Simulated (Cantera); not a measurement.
**Reactions in the system H-N-Nb-O**

Standard-state values (1 bar) from the NASA 1993 polynomials, evaluated with Cantera. Values are per mole of reaction as written; species without (g) are pure solids or liquids, kept so even where they would boil at 1 bar. NbO: taken at fixed stoichiometry.

3 H₂O(g) + 4 NbO + N₂O(g) ⇌ 2 NH₃(g) + 4 NbO₂

```json
[
 {"T (K)": "1998", "ΔH° (kJ)": "-864.3", "ΔS° (J/K)": "-284.2", "ΔG° (kJ)": "-296.4", "log10 K": "7.75", "condensed phases": "NbO(s), NbO₂(s)"},
 {"T (K)": "2073", "ΔH° (kJ)": "-863.1", "ΔS° (J/K)": "-283.6", "ΔG° (kJ)": "-275.1", "log10 K": "6.93", "condensed phases": "NbO(s), NbO₂(s)"},
 {"T (K)": "2148", "ΔH° (kJ)": "-862.1", "ΔS° (J/K)": "-283.2", "ΔG° (kJ)": "-253.9", "log10 K": "6.17", "condensed phases": "NbO(s), NbO₂(s)"},
 {"T (K)": "2223", "ΔH° (kJ)": "-832.5", "ΔS° (J/K)": "-267.1", "ΔG° (kJ)": "-238.8", "log10 K": "5.61", "condensed phases": "NbO(l), NbO₂(l)"},
 {"T (K)": "2298", "ΔH° (kJ)": "-828.6", "ΔS° (J/K)": "-265.3", "ΔG° (kJ)": "-218.8", "log10 K": "4.97", "condensed phases": "NbO(l), NbO₂(l)"},
 {"T (K)": "2373", "ΔH° (kJ)": "-824.7", "ΔS° (J/K)": "-263.7", "ΔG° (kJ)": "-199.0", "log10 K": "4.38", "condensed phases": "NbO(l), NbO₂(l)"},
 {"T (K)": "2448", "ΔH° (kJ)": "-820.8", "ΔS° (J/K)": "-262.0", "ΔG° (kJ)": "-179.3", "log10 K": "3.83", "condensed phases": "NbO(l), NbO₂(l)"}
]
```
